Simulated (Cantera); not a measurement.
## Stirred combustor or abatement burner

A perfectly stirred reactor is fed with 8.52 % CO, 0.350 % H₂, 2.56 % CH₄, 18.0 % O₂, 67.8 % N₂, 2.81 % CO₂, equivalence ratio 0.53, at 0.553 atm; it is adiabatic with a 400 K inlet, and is followed from long to short residence time, starting on the burning branch (τ in s: 0.043, 0.023, 0.012, 0.0066, 0.0036, 0.0019, 0.001, 0.00055, 0.00029, 0.00016, 8.5e-05).

Detailed kinetics in Cantera: GRI-Mech 3.0 (53 species, 325 reactions).

| τ (s) | T (K) | x CO | x H₂ | x CH₄ | x NO | x C₂H₄ | x H₂O₂ | x CH₂CO |
|---|---|---|---|---|---|---|---|---|
| 0.043 | 1671 | 0.00307 | 0.000266 | 1.06e-5 | 1.30e-5 | 1.75e-10 | 1.08e-7 | 4.07e-10 |
| 0.023 | 1655 | 0.00447 | 0.000385 | 1.57e-5 | 1.08e-5 | 2.45e-10 | 1.43e-7 | 6.80e-10 |
| 0.012 | 1632 | 0.00652 | 0.000555 | 2.40e-5 | 9.33e-6 | 3.61e-10 | 1.95e-7 | 1.14e-9 |
| 0.0066 | 1604 | 0.00910 | 0.000758 | 3.63e-5 | 8.52e-6 | 5.52e-10 | 2.63e-7 | 1.84e-9 |
| 0.0036 | 1565 | 0.0127 | 0.00101 | 5.78e-5 | 7.88e-6 | 9.53e-10 | 3.66e-7 | 3.05e-9 |
| 0.0019 | 1510 | 0.0181 | 0.00133 | 0.000102 | 6.84e-6 | 2.05e-9 | 5.45e-7 | 5.65e-9 |
| 0.0010 | 1429 | 0.0273 | 0.00170 | 0.000216 | 4.68e-6 | 6.31e-9 | 8.83e-7 | 1.35e-8 |
| 0.00055 | 400 | 0.0852 | 0.00350 | 0.0256 | <1e-12 | <1e-12 | <1e-12 | <1e-12 |
| 0.00029 | 400 | 0.0852 | 0.00350 | 0.0256 | <1e-12 | <1e-12 | <1e-12 | <1e-12 |
| 0.00016 | 400 | 0.0852 | 0.00350 | 0.0256 | <1e-12 | <1e-12 | <1e-12 | <1e-12 |
| 8.5e-5 | 400 | 0.0852 | 0.00350 | 0.0256 | <1e-12 | <1e-12 | <1e-12 | <1e-12 |
x: mole fraction; the columns are a selection and need not sum to one.
